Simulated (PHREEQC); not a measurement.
Acid mine or pickling water (model solution)

A made-up water analysis in mg/kgw, 20 °C, pH 4: Na 1820; K 37.7; Ca 10; Mg 116; Cl 937; S(6) as SO4 2830; Mn(2) 23.8; Ba 2.75.

Cl is adjusted to close the charge balance.
Valence states are taken as typed.

Model: Pitzer model, pitzer.dat, run in PHREEQC.

No solid was allowed to form.

Task: What specific conductance, osmotic coefficient, density does the model give?

Result: specific conductance 7950 µS/cm; osmotic coefficient 0.861; density 1.003 g/cm³.

The solution is supersaturated, for example in Barite, so a real one may precipitate; this is no full list.
